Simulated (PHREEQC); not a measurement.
Predominance of Mn at 25 °C: total Mn 0.005 mol/kgw, Br 0.00077, S(6) 0.056, in an inert sodium salt; pH is set by adding NaOH or an inert acid, and the ionic strength runs from 0.20 to 0.39 mol/kgw over the map. No CO2 enters from the air. The second axis is pe, inside the stability field of water, with full redox equilibrium. Only these solids could form: Pyrochroite, MnS(Green), Pyrolusite, Manganite, Hausmannite, Bixbyite.  Each point names the form that holds most of the Mn.

All values are PHREEQC results (ion-association model, wateq4f.dat), not measurements.

Q: At pe = 8, how does the predominant form change with pH (grid from 1 to 12, step 1)?

A: Mn+2 at pH 1 to 6; Bixbyite (solid) at pH 7 to 8; Pyrolusite (solid) at pH 9 to 12.

Q: At pe = 3.5, how does the predominant form change with pH (grid from 1 to 13, step 1)?

A: Mn+2 at pH 1 to 7; Hausmannite (solid) at pH 8 to 11; Bixbyite (solid) at pH 12; Pyrolusite (solid) at pH 13.

Phases and species missing from the database can't appear, and slow reactions may keep a real system off this map.  Bromine and chlorine redox is not in the database.
